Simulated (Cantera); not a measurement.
Standard-state values (1 bar) from the NASA 1993 polynomials, evaluated with Cantera. Values are per mole of reaction as written; species without (g) are pure solids or liquids, kept so even where they would boil at 1 bar.

Cl2(g) + 2 CsOH = 2 Cs(g) + 2 HCl(g) + O2(g)

| T (K) | ΔH° (kJ) | ΔS° (J/K) | ΔG° (kJ) | log10 K | condensed phases |
|---|---|---|---|---|---|
| 300 | 801.8 | 509.3 | 649.0 | -112.99 | CsOH(s) |
| 1198 | 722.4 | 378.8 | 268.5 | -11.71 | CsOH(l) |
| 1223 | … | … | … | … | CsOH(l) |
| 1248 | … | … | … | … | CsOH(l) |
| 1273 | 718.0 | 375.3 | 240.2 | -9.86 | CsOH(l) |
| 1298 | … | … | … | … | CsOH(l) |
| 1323 | 715.1 | 373.1 | 221.5 | -8.75 | CsOH(l) |
| 1348 | 713.7 | 372.0 | 212.2 | -8.22 | CsOH(l) |
| 1373 | 712.3 | 371.0 | 202.9 | -7.72 | CsOH(l) |
| 1398 | … | … | … | … | CsOH(l) |

Complete the blanks.


- 1223, ΔH° (kJ): 720.9
- 1223, ΔS° (J/K): 377.6
- 1223, ΔG° (kJ): 259.1
- 1223, log10 K: -11.06
- 1248, ΔH° (kJ): 719.5
- 1248, ΔS° (J/K): 376.4
- 1248, ΔG° (kJ): 249.6
- 1248, log10 K: -10.45
- 1298, ΔH° (kJ): 716.6
- 1298, ΔS° (J/K): 374.2
- 1298, ΔG° (kJ): 230.9
- 1298, log10 K: -9.29
- 1398, ΔH° (kJ): 710.9
- 1398, ΔS° (J/K): 369.9
- 1398, ΔG° (kJ): 193.7
- 1398, log10 K: -7.24
